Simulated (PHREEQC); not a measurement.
NH3 is added in steps, without added water, to 1 kg of water holding 0.013 mol/kgw HF, 0.00083 mol/kgw CsF, 0.006 mol/kgw (NH4)2SiF6 and 0.00039 mol/kgw H2SO4, at 25 °C. O2 is buffered at 0.21 atm. CO2 from the air is kept out. No solid was allowed to form.

Base run: PHREEQC, ion-association model, wateq4f.dat. Each further column changes one thing. The table gives H4SiO4 (mol/kgw).

```csv
NH3 added (mol),base,metal-ligand complexes left out,Davies equation for every ion,Debye-Hückel limiting law,all activity coefficients set to 1
0,1.64e-7,1.64e-7,1.58e-7,1.49e-7,2.44e-7
0.0065,2.02e-7,2.02e-7,1.97e-7,1.91e-7,2.61e-7
0.00975,9.54e-7,9.54e-7,9.30e-7,9.04e-7,1.23e-6
0.01625,0.000751,0.000751,0.000750,0.000749,…
0.02275,0.00232,0.00232,0.00232,0.00232,0.00232
0.026,0.00312,0.00312,0.00312,0.00311,0.00312
0.0325,0.00472,0.00472,0.00472,0.00472,0.00472
0.039,0.00595,0.00595,0.00595,0.00595,0.00596
0.04225,0.00581,0.00581,0.00581,0.00580,0.00584
0.04875,0.00555,0.00555,0.00555,…,…
0.05525,0.00531,0.00531,0.00531,…,0.00543
0.0585,0.00520,0.00520,0.00520,0.00517,0.00533
0.065,0.00499,0.00499,0.00500,…,0.00515
```

**Question.** Some entries are withheld; supply them.

**Answer.** 
- 0.01625, all activity coefficients set to 1: 0.000761
- 0.04875, Debye-Hückel limiting law: 0.00553
- 0.04875, all activity coefficients set to 1: 0.00563
- 0.05525, Debye-Hückel limiting law: 0.00528
- 0.065, Debye-Hückel limiting law: 0.00495

In at least one series the solution becomes supersaturated in solids that the run did not let form, among them SiO2(a). SiF6-2 is the database's only silicon fluoride.
